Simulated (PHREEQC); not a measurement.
Part of a PHREEQC output (ion-association model, phreeqc.dat) (species under 1e-09 mol/kgw left out):

```
Initial solution 1.

-----------------------------Solution composition------------------------------

	Elements           Molality       Moles

	F                 5.209e-01   5.209e-01
	Na                9.100e-04   9.100e-04
	S(6)              3.000e-05   3.000e-05
	Si                6.400e-07   6.400e-07

----------------------------Description of solution----------------------------

                                       pH  =   1.528      Charge balance
                                       pe  =   4.000
    Specific Conductance (µS/cm,  25°C)  = 11238
                        Density (g/cm³)  =   1.00119
                               Volume (L)  =   1.00924
                        Activity of water  =   0.991
                 Ionic strength (mol/kgw)  =   3.506e-02
                       Mass of water (kg)  =   1.000e+00
                 Total alkalinity (eq/kg)  =  -5.201e-01
                       Temperature (°C)  =  25.00
                  Electrical balance (eq)  =  -1.215e-16
 Percent error, 100*(Cat-|An|)/(Cat+|An|)  =  -0.00
                               Iterations  =  12
                                  Total H  = 1.115325e+02
                                  Total O  = 5.550634e+01

----------------------------Distribution of species----------------------------

                                               Log       Log       Log    mole V
   Species          Molality    Activity  Molality  Activity     Gamma  cm³/mol

   H+              3.414e-02   2.963e-02    -1.467    -1.528    -0.061      0.00
   H2O             5.551e+01   9.909e-01     1.744    -0.004     0.000     18.07
F             5.209e-01
   HF              4.635e-01   4.672e-01    -0.334    -0.330     0.004     12.50
   HF2-            2.240e-02   1.885e-02    -1.650    -1.725    -0.075     22.21
   F-              1.260e-02   1.051e-02    -1.900    -1.978    -0.079     -1.17
   NaF             4.588e-06   4.625e-06    -5.338    -5.335     0.004      7.26
   SiF6-2          6.400e-07   3.266e-07    -6.194    -6.486    -0.292     43.16
Na            9.100e-04
   Na+             9.054e-04   7.645e-04    -3.043    -3.117    -0.073     -1.26
   NaF             4.588e-06   4.625e-06    -5.338    -5.335     0.004      7.26
   NaSO4-          2.513e-08   2.131e-08    -7.600    -7.672    -0.072     15.11
S(6)          3.000e-05
   HSO4-           1.904e-05   1.602e-05    -4.720    -4.795    -0.075     40.42
   SO4-2           1.093e-05   5.561e-06    -4.961    -5.255    -0.294     15.10
   NaSO4-          2.513e-08   2.131e-08    -7.600    -7.672    -0.072     15.11
Si            6.400e-07
   SiF6-2          6.400e-07   3.266e-07    -6.194    -6.486    -0.292     43.16

------------------------------Saturation indices-------------------------------

  Phase               SI** log IAP   log K(298 K,   1 atm)

  Chalcedony      -15.14    -18.69   -3.55  SiO2
  H2(g)           -11.11    -14.21   -3.10  H2
  H2O(g)           -1.51     -0.00    1.50  H2O
  O2(g)           -61.08    -63.98   -2.89  O2
  Quartz          -14.71    -18.69   -3.98  SiO2
  SiO2(a)         -15.98    -18.69   -2.71  SiO2

**For a gas, SI = log10(fugacity). Fugacity = pressure * phi / 1 atm.
  For ideal gases, phi = 1.
```

Question: What share of the F does its main species hold, and what mean charge does dissolved F carry?

Answer: HF holds 89 % of the F; over all its species the charge per F is -0.07.

No solid was allowed to form. SiF6-2 is the database's only silicon fluoride. Rows of some solids may be left out of the saturation table. The pe isn't typed and stays at its default of 4, so the indices of metals, sulfur and redox gases mean little. The printed conductance leaves out ions that have no diffusion coefficient in the database.
